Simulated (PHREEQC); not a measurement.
0.12 g of hydrous ferric oxide (600 m²/g; 0.2 weak and 0.005 strong sites per Fe, Dzombak-Morel constants, diffuse double layer) in 1 kg of water with 0.1 mol/kgw of an inert sodium salt and 5.2e-05 mol/kgw PbCl2 and 0.00038 mol/kgw NaH2PO4, at 25 °C; the pH is set by adding NaOH or the inert anion's acid. Oxygen alone is held at its pressure in air (log pO2 = -0.68). CO2 from the air is kept out. Nothing may precipitate in this run.

Base run: PHREEQC, ion-association model, wateq4f.dat. Each further column changes one thing. The table gives P sorbed (%).

```json
[
 {"pH": "4", "base": "65.0", "no electrostatic term (-no_edl)": "55.9", "background salt from 0.1 to 0.01 mol/kgw": "66.8", "oxide from 0.12 to 0.6 g/kgw": "100.0", "0.00034 mol/kgw ZnCl2 added": "65.0"},
 {"pH": "5", "base": "60.8", "no electrostatic term (-no_edl)": "56.6", "background salt from 0.1 to 0.01 mol/kgw": "61.7", "oxide from 0.12 to 0.6 g/kgw": "100.0", "0.00034 mol/kgw ZnCl2 added": "60.8"},
 {"pH": "6", "base": "50.9", "no electrostatic term (-no_edl)": "56.6", "background salt from 0.1 to 0.01 mol/kgw": "50.8", "oxide from 0.12 to 0.6 g/kgw": "100.0", "0.00034 mol/kgw ZnCl2 added": "50.6"},
 {"pH": "7", "base": "41.3", "no electrostatic term (-no_edl)": "56.1", "background salt from 0.1 to 0.01 mol/kgw": "41.1", "oxide from 0.12 to 0.6 g/kgw": "99.7", "0.00034 mol/kgw ZnCl2 added": "37.1"},
 {"pH": "8", "base": "29.9", "no electrostatic term (-no_edl)": "55.3", "background salt from 0.1 to 0.01 mol/kgw": "30.1", "oxide from 0.12 to 0.6 g/kgw": "92.0", "0.00034 mol/kgw ZnCl2 added": "26.0"},
 {"pH": "9", "base": "15.0", "no electrostatic term (-no_edl)": "51.9", "background salt from 0.1 to 0.01 mol/kgw": "14.6", "oxide from 0.12 to 0.6 g/kgw": "50.6", "0.00034 mol/kgw ZnCl2 added": "23.3"},
 {"pH": "10", "base": "3.6", "no electrostatic term (-no_edl)": "36.1", "background salt from 0.1 to 0.01 mol/kgw": "3.1", "oxide from 0.12 to 0.6 g/kgw": "9.8", "0.00034 mol/kgw ZnCl2 added": "17.2"},
 {"pH": "11", "base": "0.2", "no electrostatic term (-no_edl)": "10.9", "background salt from 0.1 to 0.01 mol/kgw": "0.1", "oxide from 0.12 to 0.6 g/kgw": "0.5", "0.00034 mol/kgw ZnCl2 added": "1.4"},
 {"pH": "12", "base": "0.0", "no electrostatic term (-no_edl)": "0.7", "background salt from 0.1 to 0.01 mol/kgw": "0.0", "oxide from 0.12 to 0.6 g/kgw": "0.0", "0.00034 mol/kgw ZnCl2 added": "0.0"}
]
```

In at least one series the solution becomes supersaturated in solids that the run did not let form, among them Clpyromorphite, Hxypyromorphite. H3PO4, which wateq4f.dat lacks, is added to it with the constant of phreeqc.dat. The database has no phosphate complexes of Pb. The database has no phosphate complexes of Pb, Zn.
